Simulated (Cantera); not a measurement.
A perfectly stirred reactor is fed with 5.61 % C₂H₄, 19.8 % O₂, 74.6 % N₂, equivalence ratio 0.85, at 500000 Pa; it is adiabatic with a 400 K inlet, and is followed from long to short residence time, starting on the burning branch (τ in s: 0.18, 0.071, 0.028, 0.011, 0.0043, 0.0017, 0.00066, 0.00026, 0.0001, 4e-05, 1.6e-05, 6.1e-06).

Model: GRI-Mech 3.0 (53 species, 325 reactions), integrated in Cantera. GRI-Mech 3.0 was tuned for natural gas; its chemistry of ethylene as a main component is partial and can be far from experiment.

Problem. Predict: blow-out, bracketed by the residence times tried; x(C₂H₄) at τ = 0.180 s; x(O₂) at τ = 0.180 s; x(O) at τ = 0.180 s; x(CO) at τ = 0.180 s; x(C₂H₄) at τ = 0.660 ms; x(O₂) at τ = 0.660 ms; x(O) at τ = 0.660 ms; x(CO) at τ = 0.660 ms.

Solution. 
```json
{
  "blow_out_bracketed_by_the_residence_times_tried": "burning at 16.0 µs, out at 6.10 µs",
  "x(C₂H₄) at τ = 0.180 s": "2.08e-7",
  "x(O₂) at τ = 0.180 s": "0.0286",
  "x(O) at τ = 0.180 s": "0.000419",
  "x(CO) at τ = 0.180 s": "0.00376",
  "x(C₂H₄) at τ = 0.660 ms": "2.73e-5",
  "x(O₂) at τ = 0.660 ms": "0.0346",
  "x(O) at τ = 0.660 ms": "0.00146",
  "x(CO) at τ = 0.660 ms": "0.0121"
}
```
